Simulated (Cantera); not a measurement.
Cantera with NASA thermochemical tables; ideal gases at 1 bar, condensed phases pure. Values are per mole of reaction as written; species without (g) are pure solids or liquids, kept so even where they would boil at 1 bar. ZrN: taken at fixed stoichiometry.

ZrN + 2 O2(g) = NO2(g) + ZrO2(g), with ΔH° = 113.2 kJ and ΔS° = 64.6 J/K at 300 K.

How far is the shortcut ΔG° ≈ ΔH°(300 K) − T·ΔS°(300 K) from the full temperature-dependent value at 1923, 1998, 2073, 2148, 2223, 2298 K?


```tsv
T (K)	shortcut (kJ)	full (kJ)	difference (kJ)	difference in log10 K
1923	-11.0	16.6	-27.6	0.75
1998	-15.8	13.8	-29.7	0.78
2073	-20.7	11.1	-31.8	0.80
2148	-25.5	8.4	-33.9	0.82
2223	-30.4	5.8	-36.1	0.85
2298	-35.2	3.2	-38.4	0.87
```
The shortcut ignores the heat-capacity change of the reaction.
